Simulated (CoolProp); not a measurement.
A single-stage vapour-compression cycle with the fluid: evaporating at 250.15 K (dew point), condensing at 292.15 K (bubble point), superheat 8 K, subcooling 2 K, compressor efficiency 0.7, no pressure losses. The same conditions are run with several fluids, on thermodynamics alone (safety and materials aside).

Model: reference Helmholtz-energy equation of state of each fluid (R1234ze(E): Thol 2016; CH2F2 (R32): Tillner-Roth 1997; ammonia: Gao 2020; sulfur hexafluoride: Guder 2009; hydrogen sulfide: Lemmon 2006; R1336mzz(E): Akasaka 2023), in CoolProp.

```tsv
fluid	cooling COP	pressure ratio	discharge temperature (K)	refrigerating effect (kJ/kg)	volumetric capacity (kJ/m³)
R1234ze(E)	3.51	4.89	314.2	152	…
CH2F2 (R32)	3.38	3.96	…	287	2740
ammonia	3.46	5.00	415.5	1170	1600
sulfur hexafluoride	2.91	3.28	306.7	62.6	…
hydrogen sulfide	3.42	3.53	386.5	424	3530
R1336mzz(E)	3.49	6.53	306.6	126	234
```

### Question
Fill in the missing entries.

### Answer

- R1234ze(E), volumetric capacity (kJ/m³): 707
- CH2F2 (R32), discharge temperature (K): 364.5
- sulfur hexafluoride, volumetric capacity (kJ/m³): 3040
